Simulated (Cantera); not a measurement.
A Cantera script and what it prints.

```python
import numpy as np
import cantera as ct

gas_names = """
    N N2 Ti
""".split()
cond_names = """
    Ti(a) Ti(b) Ti(L) TiN(s) TiN(L)
""".split()


# ... load() reads the species with a 1 bar reference pressure and builds the phases ...
atoms = {
    'TiN': {'Ti': 1, 'N': 1},
    'N2': {'N': 2},
}
top_T = {}  # K; cautious upper limits of use, not melting points


# ... equilibrate(T, P, feed) seeds the gas with the atoms and calls Mixture.equilibrate('TP', solver="vcs", rtol=1e-11, max_steps=5000) ...
results = []
feed = {'TiN': 1, 'N2': 0.53}  # mol
T = 1450  # K
P = 13332.2  # Pa
mix = equilibrate(T, P, feed)
results.append((T, P, feed, dict(zip(mix.species_names, mix.species_moles))))
x = sorted(zip(gas.X, gas.species_names), reverse=True)
print(f"T = {T:g} K  P = {P:g} Pa  gas = {mix.phase_moles(0):.4g} mol")
print("   x: " + "  ".join(f"{s} {v:.3e}" for v, s in x if v > 1e-06))
print("   condensed (mol): " + ("  ".join(f"{mix.phase(i).name} {mix.phase_moles(i):.4g}"
      for i in range(1, mix.n_phases) if mix.phase_moles(i) > 1e-12) or "none"))
```

Result:

```
T = 1450 K  P = 13332.2 Pa  gas = 0.53 mol
   x: N2 1.000e+00
   condensed (mol): TiN(s) 1
```

These are equilibrium values from Cantera (NASA tables, ideal gas, pure condensed phases), not measurements of a reactor. TiN: taken at fixed stoichiometry.
